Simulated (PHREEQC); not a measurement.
PHREEQC input (ion-association model, wateq4f.dat):

```
SOLUTION_MASTER_SPECIES
  Tma  Tma+  0  Tma  74.145  # tetramethylammonium, taken as a free cation
SOLUTION_SPECIES
  Tma+ = Tma+
    -log_k 0
    -gamma 4.0 0
SOLUTION 1
  temp 20
  units mol/kgw
  pH 7 charge
  Tma 0.16
END
```

Output (species under 1e-10 mol/kgw left out):

```
Initial solution 1.

-----------------------------Solution composition------------------------------

	Elements           Molality       Moles

	Tma               1.600e-01   1.600e-01

----------------------------Description of solution----------------------------

                                       pH  =  13.236      Charge balance
                                       pe  =   4.000
                        Activity of water  =   0.995
                 Ionic strength (mol/kgw)  =   1.600e-01
                       Mass of water (kg)  =   1.000e+00
                 Total alkalinity (eq/kg)  =   1.600e-01
                       Temperature (°C)  =  20.00
                  Electrical balance (eq)  =  -8.049e-15
 Percent error, 100*(Cat-|An|)/(Cat+|An|)  =  -0.00
                               Iterations  =  11
                                  Total H  = 1.111724e+02
                                  Total O  = 5.566622e+01

----------------------------Distribution of species----------------------------

                                               Log       Log       Log    mole V
   Species          Molality    Activity  Molality  Activity     Gamma  cm³/mol

   OH-             1.600e-01   1.163e-01    -0.796    -0.935    -0.139     (0)
   H2O             5.551e+01   9.946e-01     1.744    -0.002     0.000     18.05
Tma           1.600e-01
   Tma+            1.600e-01   1.179e-01    -0.796    -0.929    -0.133     (0)

------------------------------Saturation indices-------------------------------

  Phase               SI** log IAP   log K(293 K,   1 atm)

  H2(g)           -34.47    -37.60   -3.13  H2
  H2O(g)           -1.64     -0.00    1.64  H2O
  O2(g)           -15.97    -18.83   -2.85  O2

**For a gas, SI = log10(fugacity). Fugacity = pressure * phi / 1 atm.
  For ideal gases, phi = 1.
```

Precipitation was switched off in this run. (CH3)4N+ isn't in the database: it is added as a free cation with an ion size of 4 Å. Rows of some solids may be left out of the saturation table. The pe isn't typed and stays at its default of 4, so the indices of metals, sulfur and redox gases mean little.
